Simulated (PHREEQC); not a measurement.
**Acid mine or pickling water: an equilibrium model**

Model water analysis in mg/L, 25 °C, pH 3.8, pe 10: Na 43.1; K 144; Ca 27.3; Mg 39.3; Cl 33.2; S(6) as SO4 484; Ba 0.158; Zn 1.11; N(5) as NO3 1.27; B 0.378.

Valence states are taken as typed.

Equilibrium calculation in PHREEQC: ion-association model, wateq4f.dat.

Each row changes one thing in this solution. Precipitation was switched off in this run.

```tsv
case	ionic strength (mol/kgw)	NaSO4- (mol/kgw)	SI of Gypsum (CaSO4:2H2O)	SI of Halite (NaCl)
as made	0.0153	2.44e-5	-1.49	-7.45
Na from 43.1 to 129 mg/L	___	___	-1.51	-6.98
N(5) from 1.27 to 0.635 mg/L	0.0153	2.44e-5	-1.49	-7.45
```

Problem. What belongs in the gaps?

Solution. 
- Na from 43.1 to 129 mg/L, ionic strength (mol/kgw): 0.0172
- Na from 43.1 to 129 mg/L, NaSO4- (mol/kgw): 7.10e-5

Species that the database lacks are ignored. Some of these states are supersaturated (in Barite, for instance).
